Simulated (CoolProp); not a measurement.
A single-stage vapour-compression cycle with the fluid: evaporating at 302.15 K (dew point), condensing at 350.15 K (bubble point), superheat 2 K, subcooling 0 K, compressor efficiency 0.7, no pressure losses. The same conditions are run with several fluids, on thermodynamics alone (safety and materials aside).

Values from CoolProp's reference Helmholtz-energy equation of state of each fluid (isopentane: Lemmon 2006; ammonia: Gao 2020; R245fa: Akasaka 2015; propyne: Polt 1992; R123: Younglove 1994; n-hexane: Thol 2019). The equations of Platzer and Polt are older, rougher fits.

```csv
fluid,cooling COP,pressure ratio,discharge temperature (K),refrigerating effect (kJ/kg),volumetric capacity (kJ/m³)
isopentane,3.42,4.03,350.1,229,721
ammonia,3.48,3.43,428.1,909,7890
R245fa,3.36,4.26,354.0,124,1200
propyne,3.45,3.23,377.6,335,3920
R123,3.56,4.29,358.7,120,804
n-hexane,3.53,5.46,350.2,252,209
```

The compression ends wet for: isopentane; n-hexane.
